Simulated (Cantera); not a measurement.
Thermodynamics of silicon carbide growth, feed CH₃SiCl₃ + CH₄ + H₂

Feed: 1 mol CH₃SiCl₃, 0.21 mol CH₄, a varied amount of H₂, held at 41000 Pa.

These are equilibrium values from Cantera (NASA tables, ideal gas, pure condensed phases), not measurements of a reactor. Candidate condensed phases: C, C₆H₆, C₇H₈, C₈H₁₈, Si, SiC; 109 gas species. The feed counts by its element totals alone. The tables' values for SiCl₃ are old estimates. The numbers say what is thermodynamically allowed, not how fast it happens.

Stable condensed phases:

```
T in K \ n(H₂) in mol
         10 14 18 24 32 42 55 73
   1600   A  A  A  A  A  A  A  A
   1550   A  A  A  A  A  A  A  A
   1500   A  A  A  A  A  A  A  A
   1450   A  A  A  A  A  A  A  A
   1400   A  A  A  A  A  A  A  A
   1350   A  A  A  A  A  A  A  A
   1300   A  A  A  A  A  A  A  B
   1250   A  A  A  A  A  A  B  B
   1200   A  A  A  A  A  B  B  B
   1150   A  A  A  A  B  B  B  B
   1100   A  A  A  A  B  B  B  B
   1050   A  A  A  B  B  B  B  B
   1000   A  A  A  B  B  B  B  B
```

A: C + SiC; B: SiC.
